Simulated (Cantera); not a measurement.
Equilibrium for silicon etching in halogen gases: Si + Br₂ + N₂

Charge: 1 mol Si, 2.6 mol Br₂, a varied amount of N₂, at 1350 °C and 0.0360 bar.

Method: chemical equilibrium by Gibbs-energy minimisation in Cantera with the NASA 1993 tables (ideal gas, pure condensed phases). Candidate condensed phases: Br₂, Si, Si₃N₄; 13 gas species. The tables' values for SiBr₃ are old estimates; treat these amounts as uncertain. Kinetics and transport are ignored.

From 2.1 mol N₂ to 35 mol N₂ nothing is condensed. The main Si-bearing gas is SiBr₄ at 2.1 mol N₂ and SiBr₂ at 35 mol N₂.

```tsv
n(N₂) (mol)	x N₂	x Br	x SiBr₄	x SiBr₂	x SiBr₃	x Br₂
2.1	0.459	0.311	0.173	0.0266	0.0189	0.0116
3.4	0.568	0.257	0.123	0.0278	0.0163	0.00790
5.4	0.665	0.207	0.0815	0.0282	0.0134	0.00515
8.6	0.747	0.163	0.0491	0.0275	0.0103	0.00319
14	0.816	0.124	0.0260	0.0252	0.00714	0.00184
22	0.866	0.0935	0.0128	0.0218	0.00468	0.00105
35	0.906	0.0680	0.00548	0.0176	0.00275	0.000554
```
x: gas mole fraction; nothing condenses.
